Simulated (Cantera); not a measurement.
An adiabatic, constant-pressure homogeneous reactor starts with C2H4 : O2 : N2 = 1 : 2.5 : 9.4 (molar parts), equivalence ratio 1.2, at 1250 K and 1.01 bar.

Detailed kinetics in Cantera: GRI-Mech 3.0 (53 species, 325 reactions). GRI-Mech 3.0 was tuned for natural gas; its chemistry of ethylene as a main component is partial and can be far from experiment.

Task: Predict: time of steepest temperature rise; temperature at 7.00 s; equilibrium temperature; x(O2) at 7.00 s; x(HCO) at 7.00 s; x(H) at 7.00 s; x(CO2) at 7.00 s.

Result: 
```json
{
 "time_of_steepest_temperature_rise": "0.191 ms",
 "temperature at 7.00 s": "2770 K",
 "equilibrium_temperature": "2770 K",
 "x(O2) at 7.00 s": "0.00956 (gas-phase equilibrium 0.00956)",
 "x(HCO) at 7.00 s": "9.07e-8 (gas-phase equilibrium 9.07e-8)",
 "x(H) at 7.00 s": "0.0108 (gas-phase equilibrium 0.0108)",
 "x(CO2) at 7.00 s": "0.0612 (gas-phase equilibrium 0.0612)"
}
```
